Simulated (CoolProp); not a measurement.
The fluid at 298.15 K and 0.143 MPa flows at 1.1 m/s in a round tube of 1 mm bore and 15 µm roughness, fully developed (64/Re and Nu = 3.66 if laminar; Colebrook and Gnielinski if turbulent). The same conditions are run with several fluids, on thermodynamics alone (safety and materials aside).

Computed with CoolProp (reference Helmholtz-energy equation of state of each fluid (CH2F2 (R32): Tillner-Roth 1997; CF4 (R14): Platzer 1990; R236FA: Pan 2012; R1234ze(E): Thol 2016; R124: de Vries 1995)). The equations of Platzer and Polt are older, rougher fits.

```tsv
fluid	Reynolds number	Darcy friction factor	pressure drop (Pa/m)	heat-transfer coefficient (W/(m² K))	mass flow (kg/h)
CH2F2 (R32)	251	0.255	470	50.0	0.00950
CF4 (R14)	325	0.197	608	58.7	0.0159
R236FA	927	0.0691	384	46.3	0.0286
R1234ze(E)	606	0.106	435	50.3	0.0212
R124	697	0.0918	454	48.1	0.0254
```

Transport values come from each fluid's own correlations; those of CH2F2 (R32), CF4 (R14), R236FA, R1234ze(E), R124 are estimates that may be off by 10 % or more.
